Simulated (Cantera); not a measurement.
Input (Python, Cantera) and output of one run.

```python
import numpy as np
import cantera as ct

gas_names = """
    C CCL CCL2 CCL3 CCL4 CH CHCL CHCL3 CH2 CH2CL2 CH3 CH3CL CH4 C2 C2CL2 C2CL4 C2CL6 C2H C2HCL
    C2H2,acetylene C2H2,vinylidene C2H3,vinyl C2H4 C2H5 C2H6 C3 C3H3,propargyl C3H4,allene C3H4,propyne
    C3H4,cyclo- C3H5,allyl C3H6,propylene C3H6,cyclo- C3H7,n-propyl C3H7,i-propyl C3H8 C4 C4H2
    C4H4,1,3-cyclo- C4H6,butadiene C4H6,2-butyne C4H6,cyclo- C4H8,1-butene C4H8,cis2-buten
    C4H8,tr2-butene C4H8,isobutene C4H8,cyclo- C4H9,n-butyl C4H9,i-butyl C4H9,s-butyl C4H9,t-butyl
    C4H10,isobutane C4H10,n-butane C5 C5H6,1,3cyclo- C5H8,cyclo- C5H10,1-pentene C5H10,cyclo-
    C5H11,pentyl C5H11,t-pentyl C5H12,n-pentane C5H12,i-pentane CH3C(CH3)2CH3 C6H2 C6H5,phenyl C6H6
    C6H10,cyclo- C6H12,1-hexene C6H12,cyclo- C6H13,n-hexyl C7H7,benzyl C7H8 C7H14,1-heptene
    C7H15,n-heptyl C7H16,n-heptane C8H8,styrene C8H10,ethylbenz C8H16,1-octene C8H17,n-octyl
    C8H18,isooctane C8H18,n-octane C9H19,n-nonyl C10H8,naphthale C10H21,n-decyl C12H9,o-bipheny
    C12H10,bipheny CL CL2 H HCL H2 Si SiC SiC2 SiC4H12 SiCL SiCL2 SiCL3 SiCL4 SiH SiHCL3 SiH2 SiH2CL2
    SiH3 SiH3CL SiH4 Si2 Si2C Si3
""".split()
cond_names = """
    C(gr) C6H6(L) C7H8(L) C8H18(L),n-octa Si(cr) Si(L) SiC(b)
""".split()


def load(file, names, dense=False):
    # The tables refer to 1 bar. Condensed volumes are neglected.
    table = {s.name: s for s in ct.Species.list_from_file(file)}
    out = []
    for n in names:
        d = dict(table[n].input_data)
        d["thermo"] = dict(d["thermo"], **{"reference-pressure": 1e5})
        if dense:
            d["equation-of-state"] = {"model": "constant-volume", "density": "1e6 g/cm^3"}
        out.append(ct.Species.from_dict(d))
    return out


gas = ct.Solution(thermo="ideal-gas", species=load("nasa_gas.yaml", gas_names))
cond = {s.name: ct.Solution(thermo="fixed-stoichiometry", species=[s], name=s.name)
        for s in load("nasa_condensed.yaml", cond_names, dense=True)}
atoms = {
    'SiHCl3': {'Si': 1, 'H': 1, 'CL': 3},
    'C2H2': {'C': 2, 'H': 2},
    'H2': {'H': 2},
}
top_T = {'C(gr)': 4500, 'SiC(b)': 3050}  # K; cautious upper limits of use, not melting points


def equilibrate(T, P, feed):
    n = {}
    for name, mol in feed.items():
        for a, k in atoms[name].items():
            n[a] = n.get(a, 0.0) + k * mol
    gas.TPX = T, P, n
    mass = sum(n.values()) * gas.mean_molecular_weight
    gas.equilibrate("TP")
    valid = [c for c in cond.values() if c.min_temp <= T <= top_T.get(c.name, c.max_temp)]
    mix = ct.Mixture([(gas, mass / gas.mean_molecular_weight)] + [(c, 0.0) for c in valid])
    mix.T, mix.P = T, P
    mix.equilibrate("TP", solver="vcs", rtol=1e-11, max_steps=5000)
    return mix


results = []
P = 9800  # Pa
for T in [975, 1175, 1375, 1575, 1775, 1975, 2175, 2375, 2575]:
    for m in [0.021, 0.032, 0.047, 0.071, 0.11, 0.16, 0.24, 0.36]:
        feed = {'SiHCl3': 1, 'C2H2': m, 'H2': 380}  # mol
        mix = equilibrate(T, P, feed)
        results.append((T, P, feed, dict(zip(mix.species_names, mix.species_moles))))

for T, P, feed, n in results:
    print(f"{T:7g} {feed['C2H2']:10.4g}  " + (" + ".join(c for c in cond_names if n.get(c, 0) > 1e-12) or "gas only"))
```

It prints:

```
    975      0.021  Si(cr) + SiC(b)
    975      0.032  Si(cr) + SiC(b)
    975      0.047  Si(cr) + SiC(b)
    975      0.071  Si(cr) + SiC(b)
    975       0.11  Si(cr) + SiC(b)
    975       0.16  Si(cr) + SiC(b)
    975       0.24  Si(cr) + SiC(b)
    975       0.36  SiC(b)
   1175      0.021  Si(cr) + SiC(b)
   1175      0.032  Si(cr) + SiC(b)
   1175      0.047  Si(cr) + SiC(b)
   1175      0.071  Si(cr) + SiC(b)
   1175       0.11  Si(cr) + SiC(b)
   1175       0.16  Si(cr) + SiC(b)
   1175       0.24  Si(cr) + SiC(b)
   1175       0.36  Si(cr) + SiC(b)
   1375      0.021  Si(cr) + SiC(b)
   1375      0.032  Si(cr) + SiC(b)
   1375      0.047  Si(cr) + SiC(b)
   1375      0.071  Si(cr) + SiC(b)
   1375       0.11  Si(cr) + SiC(b)
   1375       0.16  Si(cr) + SiC(b)
   1375       0.24  Si(cr) + SiC(b)
   1375       0.36  Si(cr) + SiC(b)
   1575      0.021  Si(cr) + SiC(b)
   1575      0.032  Si(cr) + SiC(b)
   1575      0.047  Si(cr) + SiC(b)
   1575      0.071  Si(cr) + SiC(b)
   1575       0.11  Si(cr) + SiC(b)
   1575       0.16  Si(cr) + SiC(b)
   1575       0.24  Si(cr) + SiC(b)
   1575       0.36  Si(cr) + SiC(b)
   1775      0.021  Si(L) + SiC(b)
   1775      0.032  Si(L) + SiC(b)
   1775      0.047  Si(L) + SiC(b)
   1775      0.071  Si(L) + SiC(b)
   1775       0.11  Si(L) + SiC(b)
   1775       0.16  Si(L) + SiC(b)
   1775       0.24  Si(L) + SiC(b)
   1775       0.36  Si(L) + SiC(b)
   1975      0.021  Si(L) + SiC(b)
   1975      0.032  Si(L) + SiC(b)
   1975      0.047  Si(L) + SiC(b)
   1975      0.071  Si(L) + SiC(b)
   1975       0.11  Si(L) + SiC(b)
   1975       0.16  Si(L) + SiC(b)
   1975       0.24  Si(L) + SiC(b)
   1975       0.36  Si(L) + SiC(b)
   2175      0.021  gas only
   2175      0.032  gas only
   2175      0.047  SiC(b)
   2175      0.071  SiC(b)
   2175       0.11  SiC(b)
   2175       0.16  SiC(b)
   2175       0.24  SiC(b)
   2175       0.36  SiC(b)
   2375      0.021  gas only
   2375      0.032  gas only
   2375      0.047  gas only
   2375      0.071  gas only
   2375       0.11  gas only
   2375       0.16  gas only
   2375       0.24  gas only
   2375       0.36  gas only
   2575      0.021  gas only
   2575      0.032  gas only
   2575      0.047  gas only
   2575      0.071  gas only
   2575       0.11  gas only
   2575       0.16  gas only
   2575       0.24  gas only
   2575       0.36  gas only
```

Cantera equilibrium calculation (NASA polynomials, part measured and part estimated; ideal gas, pure solids and liquids). Mutual solubility and eutectic melting of coexisting phases are not modelled. The tables' values for SiCl3 are old estimates.
